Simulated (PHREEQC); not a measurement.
Part of a PHREEQC output (ion-association model, wateq4f.dat) (species under 1e-09 mol/kgw left out):

```
Initial solution 1.

-----------------------------Solution composition------------------------------

	Elements           Molality       Moles

	As(3)             5.400e-03   5.400e-03
	Cl                4.200e-04   4.200e-04
	Na                1.158e-01   1.158e-01
	S(-2)             1.100e-01   1.100e-01

----------------------------Description of solution----------------------------

                                       pH  =  11.460      Charge balance
                                       pe  =   4.000
                        Activity of water  =   0.996
                 Ionic strength (mol/kgw)  =   1.226e-01
                       Mass of water (kg)  =   1.000e+00
                 Total alkalinity (eq/kg)  =   1.154e-01
                       Temperature (°C)  =  25.00
                  Electrical balance (eq)  =  -2.273e-12
 Percent error, 100*(Cat-|An|)/(Cat+|An|)  =  -0.00
                               Iterations  =   9
                                  Total H  = 1.111196e+02
                                  Total O  = 5.551559e+01

----------------------------Distribution of species----------------------------

                                               Log       Log       Log    mole V
   Species          Molality    Activity  Molality  Activity     Gamma  cm³/mol

   OH-             3.855e-03   2.875e-03    -2.414    -2.541    -0.127     (0)
   H2O             5.551e+01   9.962e-01     1.744    -0.002     0.000     18.07
As(3)         5.400e-03
   AsS(OH)(HS)-    5.340e-03   4.113e-03    -2.272    -2.386    -0.113     (0)
   H2AsO3-         6.005e-05   4.624e-05    -4.221    -4.335    -0.114     (0)
   H3AsO3          2.202e-07   2.265e-07    -6.657    -6.645     0.012     (0)
   HAsO3-2         7.568e-08   2.660e-08    -7.121    -7.575    -0.454     (0)
Cl            4.200e-04
   Cl-             4.200e-04   3.146e-04    -3.377    -3.502    -0.126     (0)
Na            1.158e-01
   Na+             1.158e-01   8.926e-02    -0.936    -1.049    -0.113     (0)
S(-2)         1.100e-01
   HS-             9.249e-02   6.899e-02    -1.034    -1.161    -0.127     (0)
   S-2             6.827e-03   2.402e-03    -2.166    -2.619    -0.454     (0)
   AsS(OH)(HS)-    5.340e-03   4.113e-03    -2.272    -2.386    -0.113     (0)
   H2S             2.034e-06   2.092e-06    -5.692    -5.679     0.012     (0)

------------------------------Saturation indices-------------------------------

  Phase               SI** log IAP   log K(298 K,   1 atm)

  Arsenolite      -11.90    -13.28   -1.38  As2O3
  As2S3(am)        -6.24    -51.14  -44.90  As2S3
  As_native       -40.49    -53.02  -12.53  As
  Claudetite      -11.94    -13.28   -1.34  As2O3
  H2(g)           -30.92    -34.07   -3.15  H2
  H2O(g)           -1.51     -0.00    1.51  H2O
  H2S(g)           -4.68     -5.68   -1.00  H2S
  Halite           -6.13     -4.55    1.58  NaCl
  O2(g)           -21.35    -24.24   -2.89  O2
  Orpiment         -4.84    -51.14  -46.30  As2S3
  Realgar         -14.78    -34.72  -19.94  AsS
  Sulfur           20.41      5.38  -15.03  S

**For a gas, SI = log10(fugacity). Fugacity = pressure * phi / 1 atm.
  For ideal gases, phi = 1.
```

Question: What share of the As does its main species hold, and what mean charge does dissolved As carry?

Answer: AsS(OH)(HS)- holds 99 % of the As; over all its species the charge per As is -1.00.

Precipitation was switched off in this run. With this much S-2 the pH rests on the database's HS-/S-2 constant; if that pK is higher, the solution is more alkaline. The database's pK near 12.9 for HS-/S-2 is now thought far too low, so its S-2 is overstated. The polysulfide entries of wateq4f.dat were taken out for this run. Rows of some solids may be left out of the saturation table. The pe isn't typed and stays at its default of 4, so the indices of metals, sulfur and redox gases mean little.
